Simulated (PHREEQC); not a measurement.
Na2CO3 is added in steps, without added water, to 1 kg of water holding 0.0017 mol/kgw H3PO4, 0.017 mol/kgw K2HPO4 and 0.17 mol/kgw NaCl, at 85 °C. Oxygen alone is held at its pressure in air (log pO2 = -0.68). The system is closed to CO2. Solids allowed: Halite, Nahcolite, Natron. Others were left out.

Base run: PHREEQC, ion-association model, wateq4f.dat. Each further column changes one thing. The table gives pH.

| Na2CO3 added (mol) | base | NaCl from 0.17 to 0.034 mol/kgw | K2HPO4 from 0.017 to 0.0255 mol/kgw | 0.21 mol/kgw Cs2CO3 added | no solid may form |
|---|---|---|---|---|---|
| 0 | 7.24 | 7.38 | 7.42 | 10.23 | 7.24 |
| 0.02167 | 9.22 | 9.53 | 9.21 | 10.21 | 9.22 |
| 0.05417 | 9.51 | 9.74 | 9.50 | 10.18 | 9.51 |
| 0.07583 | 9.60 | 9.79 | 9.59 | 10.16 | 9.60 |
| 0.1083 | 9.68 | 9.84 | 9.66 | 10.14 | 9.68 |
| 0.13 | 9.71 | 9.85 | 9.70 | 10.13 | 9.71 |
| 0.1517 | 9.74 | 9.87 | 9.72 | 10.12 | 9.74 |
| 0.1842 | 9.77 | 9.89 | 9.75 | 10.10 | 9.77 |
| 0.2058 | 9.79 | 9.89 | 9.77 | 10.09 | 9.79 |
| 0.2383 | 9.81 | 9.90 | 9.79 | 10.08 | 9.81 |
| 0.26 | 9.82 | 9.91 | 9.80 | 10.08 | 9.82 |

H3PO4, which wateq4f.dat lacks, is added to it with the constant of phreeqc.dat. At this temperature some constants are extrapolated from 25 °C, and those without enthalpy data are left unchanged. The ionic strength passes 0.7 mol/kgw, the rough limit of the ion-association models, in part of: 0.21 mol/kgw Cs2CO3 added.
